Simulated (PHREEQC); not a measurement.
PHREEQC input (ion-association model, wateq4f.dat):

```
SOLUTION 1
  temp 65
  units mmol/kgw
  pH 7 charge
  Cl 14.6
  Zn 7.3
  Na 0.12
END
```

Output (species under 1e-08 mol/kgw left out):

```
Initial solution 1.

-----------------------------Solution composition------------------------------

	Elements           Molality       Moles

	Cl                1.460e-02   1.460e-02
	Na                1.200e-04   1.200e-04
	Zn                7.300e-03   7.300e-03

----------------------------Description of solution----------------------------

                                       pH  =   6.234      Charge balance
                                       pe  =   4.000
                        Activity of water  =   1.000
                 Ionic strength (mol/kgw)  =   2.044e-02
                       Mass of water (kg)  =   1.000e+00
                 Total alkalinity (eq/kg)  =   1.200e-04
                       Temperature (°C)  =  65.00
                  Electrical balance (eq)  =   2.532e-11
 Percent error, 100*(Cat-|An|)/(Cat+|An|)  =   0.00
                               Iterations  =   5
                                  Total H  = 1.110126e+02
                                  Total O  = 5.550634e+01

----------------------------Distribution of species----------------------------

                                               Log       Log       Log    mole V
   Species          Molality    Activity  Molality  Activity     Gamma  cm³/mol

   H+              6.618e-07   5.829e-07    -6.179    -6.234    -0.055      0.00
   OH-             2.411e-07   2.064e-07    -6.618    -6.685    -0.068     (0)
   H2O             5.551e+01   9.996e-01     1.744    -0.000     0.000     18.37
Cl            1.460e-02
   Cl-             1.392e-02   1.193e-02    -1.856    -1.923    -0.067     (0)
   ZnCl+           6.562e-04   5.634e-04    -3.183    -3.249    -0.066     (0)
   ZnCl2           8.069e-06   8.108e-06    -5.093    -5.091     0.002     (0)
   ZnOHCl          2.498e-06   2.510e-06    -5.602    -5.600     0.002     (0)
   ZnCl3-          1.561e-07   1.341e-07    -6.806    -6.873    -0.066     (0)
Na            1.200e-04
   Na+             1.200e-04   1.034e-04    -3.921    -3.985    -0.065     (0)
Zn            7.300e-03
   Zn+2            6.515e-03   3.705e-03    -2.186    -2.431    -0.245     (0)
   ZnCl+           6.562e-04   5.634e-04    -3.183    -3.249    -0.066     (0)
   ZnOH+           1.176e-04   1.011e-04    -3.929    -3.995    -0.066     (0)
   ZnCl2           8.069e-06   8.108e-06    -5.093    -5.091     0.002     (0)
   ZnOHCl          2.498e-06   2.510e-06    -5.602    -5.600     0.002     (0)
   ZnCl3-          1.561e-07   1.341e-07    -6.806    -6.873    -0.066     (0)
   Zn(OH)2         1.366e-07   1.372e-07    -6.865    -6.863     0.002     (0)

------------------------------Saturation indices-------------------------------

  Phase               SI** log IAP   log K(338 K,   1 atm)

  H2(g)           -20.47    -23.77   -3.30  H2
  H2O(g)           -0.60     -0.00    0.60  H2O
  Halite           -7.57     -5.91    1.66  NaCl
  O2(g)           -30.38    -33.46   -3.08  O2
  Zincite(c)        0.79     10.04    9.24  ZnO
  Zn(OH)2-a        -2.41     10.04   12.45  Zn(OH)2
  Zn(OH)2-b        -1.71     10.04   11.75  Zn(OH)2
  Zn(OH)2-c        -2.16     10.04   12.20  Zn(OH)2
  Zn(OH)2-e        -1.46     10.04   11.50  Zn(OH)2
  Zn(OH)2-g        -1.67     10.04   11.71  Zn(OH)2
  Zn2(OH)3Cl       -3.28     11.92   15.20  Zn2(OH)3Cl
  Zn5(OH)8Cl2      -4.63     33.87   38.50  Zn5(OH)8Cl2
  ZnCl2           -11.79     -6.28    5.51  ZnCl2
  ZnMetal         -33.00    -10.43   22.57  Zn
  ZnO(a)           -1.27     10.04   11.31  ZnO

**For a gas, SI = log10(fugacity). Fugacity = pressure * phi / 1 atm.
  For ideal gases, phi = 1.
```

Precipitation was switched off in this run. Saturation is exceeded, for instance for Zincite(c) (slow to form); the values hold only as long as no solid forms. At this temperature some constants are extrapolated from 25 °C, and those without enthalpy data are left unchanged. Rows of some solids may be left out of the saturation table. The pe isn't typed and stays at its default of 4, so the indices of metals, sulfur and redox gases mean little. Solids whose constants lack an enthalpy keep their 25 °C log K in the table.
